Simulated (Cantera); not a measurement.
Cantera run:

```python
import numpy as np
import cantera as ct

gas_names = [...]  # 109 gases of nasa_gas.yaml made of C, Cl, H, Si
cond_names = """
    C(gr) C6H6(L) C7H8(L) C8H18(L),n-octa Si(cr) Si(L) SiC(b)
""".split()


# ... load() reads the species with a 1 bar reference pressure and builds the phases ...
atoms = {
    'CH3Cl': {'C': 1, 'H': 3, 'CL': 1},
    'HCl': {'H': 1, 'CL': 1},
    'H2': {'H': 2},
    'Si': {'Si': 1},
}
top_T = {'C(gr)': 4500, 'SiC(b)': 3050}  # K; cautious upper limits of use, not melting points


# ... equilibrate(T, P, feed) seeds the gas with the atoms and calls Mixture.equilibrate('TP', solver="gibbs", rtol=1e-10, max_steps=50000) ...
results = []
P = 4400  # Pa
for T in [2400, 2500, 2600, 2700, 2800, 2900, 3000, 3100, 3200]:
    for m in [0.11, 0.15, 0.19, 0.24, 0.32, 0.41, 0.53, 0.69, 0.89, 1.1]:
        feed = {'CH3Cl': 1, 'HCl': 0.14, 'H2': 1.9, 'Si': m}  # mol
        mix = equilibrate(T, P, feed)
        results.append((T, P, feed, dict(zip(mix.species_names, mix.species_moles))))

for T, P, feed, n in results:
    print(f"{T:7g} {feed['Si']:10.4g}  " + (" + ".join(c for c in cond_names if n.get(c, 0) > 1e-12) or "gas only"))
```

Result:

```
   2400       0.11  C(gr)
   2400       0.15  C(gr)
   2400       0.19  C(gr) + SiC(b)
   2400       0.24  C(gr) + SiC(b)
   2400       0.32  C(gr) + SiC(b)
   2400       0.41  C(gr) + SiC(b)
   2400       0.53  C(gr) + SiC(b)
   2400       0.69  C(gr) + SiC(b)
   2400       0.89  C(gr) + SiC(b)
   2400        1.1  SiC(b)
   2500       0.11  C(gr)
   2500       0.15  C(gr)
   2500       0.19  C(gr)
   2500       0.24  C(gr)
   2500       0.32  C(gr) + SiC(b)
   2500       0.41  C(gr) + SiC(b)
   2500       0.53  C(gr) + SiC(b)
   2500       0.69  C(gr) + SiC(b)
   2500       0.89  C(gr) + SiC(b)
   2500        1.1  C(gr) + SiC(b)
   2600       0.11  C(gr)
   2600       0.15  C(gr)
   2600       0.19  C(gr)
   2600       0.24  C(gr)
   2600       0.32  C(gr)
   2600       0.41  C(gr)
   2600       0.53  C(gr)
   2600       0.69  C(gr)
   2600       0.89  C(gr) + SiC(b)
   2600        1.1  C(gr) + SiC(b)
   2700       0.11  C(gr)
   2700       0.15  C(gr)
   2700       0.19  C(gr)
   2700       0.24  C(gr)
   2700       0.32  C(gr)
   2700       0.41  C(gr)
   2700       0.53  C(gr)
   2700       0.69  C(gr)
   2700       0.89  C(gr)
   2700        1.1  C(gr)
   2800       0.11  C(gr)
   2800       0.15  C(gr)
   2800       0.19  C(gr)
   2800       0.24  C(gr)
   2800       0.32  C(gr)
   2800       0.41  C(gr)
   2800       0.53  C(gr)
   2800       0.69  C(gr)
   2800       0.89  C(gr)
   2800        1.1  C(gr)
   2900       0.11  C(gr)
   2900       0.15  C(gr)
   2900       0.19  C(gr)
   2900       0.24  C(gr)
   2900       0.32  C(gr)
   2900       0.41  C(gr)
   2900       0.53  C(gr)
   2900       0.69  C(gr)
   2900       0.89  C(gr)
   2900        1.1  gas only
   3000       0.11  C(gr)
   3000       0.15  C(gr)
   3000       0.19  C(gr)
   3000       0.24  C(gr)
   3000       0.32  C(gr)
   3000       0.41  C(gr)
   3000       0.53  C(gr)
   3000       0.69  gas only
   3000       0.89  gas only
   3000        1.1  gas only
   3100       0.11  C(gr)
   3100       0.15  C(gr)
   3100       0.19  C(gr)
   3100       0.24  gas only
   3100       0.32  gas only
   3100       0.41  gas only
   3100       0.53  gas only
   3100       0.69  gas only
   3100       0.89  gas only
   3100        1.1  gas only
   3200       0.11  gas only
   3200       0.15  gas only
   3200       0.19  gas only
   3200       0.24  gas only
   3200       0.32  gas only
   3200       0.41  gas only
   3200       0.53  gas only
   3200       0.69  gas only
   3200       0.89  gas only
   3200        1.1  gas only
```

These are equilibrium values from Cantera (NASA tables, ideal gas, pure condensed phases), not measurements of a reactor. The tables' values for SiCl3 are old estimates.
